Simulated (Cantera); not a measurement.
Input (Python, Cantera) and output of one run.

```python
import numpy as np
import cantera as ct

gas_names = """
    VO2 O3
""".split()
cond_names = """
    V2O3(s) V2O3(L) VO(s) VO(L) V2O5(s) V2O5(L)
""".split()


def load(file, names, dense=False):
    # The tables refer to 1 bar. Condensed volumes are neglected.
    table = {s.name: s for s in ct.Species.list_from_file(file)}
    out = []
    for n in names:
        d = dict(table[n].input_data)
        d["thermo"] = dict(d["thermo"], **{"reference-pressure": 1e5})
        if dense:
            d["equation-of-state"] = {"model": "constant-volume", "density": "1e6 g/cm^3"}
        out.append(ct.Species.from_dict(d))
    return out


species = {s.name: s for s in load("nasa_gas.yaml", gas_names) + load("nasa_condensed.yaml", cond_names)}
# Each term lists the table entries of one substance; the one whose range holds T is used.
reactions = {
    'V2O3 = VO2(g) + VO':
        [(-1, ['V2O3(s)', 'V2O3(L)']), (1, ['VO2']), (1, ['VO(s)', 'VO(L)'])],
    'V2O5 = O3(g) + 2 VO':
        [(-1, ['V2O5(s)', 'V2O5(L)']), (1, ['O3']), (2, ['VO(s)', 'VO(L)'])],
}


def pick(names, T):
    return next(species[n] for n in names if species[n].thermo.min_temp <= T <= species[n].thermo.max_temp)


results = []
for label, terms in reactions.items():
    print(label)
    print("     T/K   dH/kJ  dS/(J/K)   dG/kJ   log10 K")
    for T in [1275, 1375, 1475, 1575, 1675, 1775, 1875, 1975, 2075, 2175]:
        used = [(nu, pick(names, T)) for nu, names in terms]
        dH = sum(nu * s.thermo.h(T) for nu, s in used) / 1e6
        dS = sum(nu * s.thermo.s(T) for nu, s in used) / 1e3
        dG = dH - T * dS / 1e3
        logK = -dG * 1e6 / (ct.gas_constant * T * np.log(10))
        results.append((label, T, dH, dS, dG, logK, [s.name for _, s in used]))
        print(f"{T:8g} {dH:8.1f} {dS:8.1f} {dG:8.1f} {logK:8.2f}")
```

Output:

```
V2O3 = VO2(g) + VO
     T/K   dH/kJ  dS/(J/K)   dG/kJ   log10 K
    1275    533.4    175.7    309.4   -12.67
    1375    530.8    173.8    291.9   -11.09
    1475    528.2    171.9    274.6    -9.72
    1575    525.4    170.1    257.5    -8.54
    1675    522.4    168.2    240.6    -7.50
    1775    519.3    166.4    223.9    -6.59
    1875    516.0    164.6    207.3    -5.78
    1975    512.5    162.8    190.9    -5.05
    2075    563.1    187.3    174.4    -4.39
    2175    557.8    184.8    155.8    -3.74
V2O5 = O3(g) + 2 VO
     T/K   dH/kJ  dS/(J/K)   dG/kJ   log10 K
    1275    755.1    105.2    621.0   -25.44
    1375    754.8    104.9    610.5   -23.19
    1475    754.9    105.0    600.0   -21.25
    1575    755.5    105.4    589.5   -19.55
    1675    756.5    106.1    578.9   -18.05
    1775    758.1    106.9    568.3   -16.72
    1875    760.1    108.1    557.5   -15.53
    1975    762.7    109.4    546.6   -14.46
    2075    874.2    163.5    535.0   -13.47
    2175    874.8    163.8    518.6   -12.46
```

Standard-state values (1 bar) from the NASA 1993 polynomials, evaluated with Cantera. VO: taken at fixed stoichiometry. Condensed species are held in their standard states even where they would react or evaporate.
